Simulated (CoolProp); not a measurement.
The fluid at 313.81 K and 5.54 MPa is throttled through a valve to 1.1 MPa with no heat exchange. The same conditions are run with several fluids, on thermodynamics alone (safety and materials aside).

Model: reference Helmholtz-energy equation of state of each fluid (sulfur hexafluoride: Guder 2009; R1233zd(E): Akasaka 2022; acetone: Lemmon 2006; R236FA: Pan 2012; chloromethane (R40): Thol 2014), in CoolProp.

```json
[
 {"fluid": "sulfur hexafluoride", "temperature change (K)": "-45.3", "final phase": "two-phase, vapour fraction 0.554", "final density (kg/m³)": "157"},
 {"fluid": "R1233zd(E)", "temperature change (K)": "+1.1", "final phase": "liquid", "final density (kg/m³)": "1220"},
 {"fluid": "acetone", "temperature change (K)": "+1.4", "final phase": "liquid", "final density (kg/m³)": "766"},
 {"fluid": "R236FA", "temperature change (K)": "+0.5", "final phase": "liquid", "final density (kg/m³)": "1310"},
 {"fluid": "chloromethane (R40)", "temperature change (K)": "+0.7", "final phase": "liquid", "final density (kg/m³)": "878"}
]
```
